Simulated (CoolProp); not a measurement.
The fluid at 321.75 K and 22.8 MPa expands adiabatically to 4.59 MPa with isentropic efficiency 0.85. The same conditions are run with several fluids, on thermodynamics alone (safety and materials aside).

The numbers come from the reference Helmholtz-energy equation of state of each fluid (CH3F (R41): Lemmon 2006; CHF3 (R23): Penoncello 2003; ethane: Bücker 2006; CF4 (R14): Platzer 1990; nitrous oxide: Lemmon 2006) in CoolProp. The equations of Platzer and Polt are older, rougher fits.

Task: Rank CH3F (R41), CHF3 (R23), ethane, CF4 (R14), nitrous oxide by work (kJ/kg), highest first.

Result: ethane (41.3), CH3F (R41) (25.5), CF4 (R14) (25.2), nitrous oxide (20.2), CHF3 (R23) (16.5)

```
fluid          final temperature (K)                       final phase  final density (kg/m³)
-------------  ---------------------  --------------------------------  ---------------------
CH3F (R41)                     301.7                            liquid                    563
CHF3 (R23)                     295.1                            liquid                    812
ethane                         297.3                            liquid                    334
CF4 (R14)                      250.6                     supercritical                    311
nitrous oxide                  289.0  two-phase, vapour fraction 0.164                    451
```
